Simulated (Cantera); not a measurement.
# Dilute partial oxidation

An isothermal, constant-pressure homogeneous reactor starts with C₂H₆ : O₂ : N₂ = 0.014 : 0.038 : 1 (molar parts), at 1050 K and 760 Torr.

Detailed kinetics in Cantera: GRI-Mech 3.0 (53 species, 325 reactions). The temperature is held fixed by assumption; the heat of reaction is taken as removed at once.

```
t (s)      x C₂H₆      x O₂     x CH₃     x HCN      x NO    x C₂H₄
--------  -------  --------  --------  --------  --------  --------
0.000600   0.0133    0.0361   8.11e-8    <1e-12    <1e-12   4.22e-8
0.00160    0.0133    0.0361   1.30e-7    <1e-12    <1e-12   2.34e-7
0.00424    0.0133    0.0361   1.28e-7    <1e-12    <1e-12   1.00e-6
0.0113     0.0133    0.0361   9.14e-8    <1e-12    <1e-12   3.84e-6
0.0300     0.0133    0.0361   5.74e-8    <1e-12    <1e-12   2.05e-5
0.0799     0.0131    0.0360   3.09e-8    <1e-12    <1e-12  0.000196
0.212     0.00807    0.0333   2.72e-7    <1e-12    <1e-12   0.00485
0.565     7.91e-7  0.000461   7.05e-7  7.42e-10   1.53e-9   1.68e-6
1.50      2.56e-7   9.00e-5   1.66e-7  7.47e-10   1.45e-9   2.07e-6
4.00      9.13e-8   2.61e-5   5.43e-8  7.46e-10   1.19e-9   1.85e-6
10.6      3.62e-8   8.04e-6   1.82e-8  7.45e-10  9.16e-10   1.70e-6
28.3      1.87e-8   2.59e-6   6.17e-9  7.45e-10  6.85e-10   1.66e-6
75.2      1.35e-8   8.59e-7   2.15e-9  7.45e-10  5.07e-10   1.66e-6
200       1.17e-8   2.82e-7  8.08e-10  7.45e-10  3.70e-10   1.69e-6
```
x: mole fraction; the columns are a selection and need not sum to one.

Equilibrium at this temperature and pressure: C₂H₆ <1e-12, O₂ <1e-12, CH₃ <1e-12, HCN 1.35e-9, NO <1e-12, C₂H₄ <1e-12 (gas phase only).
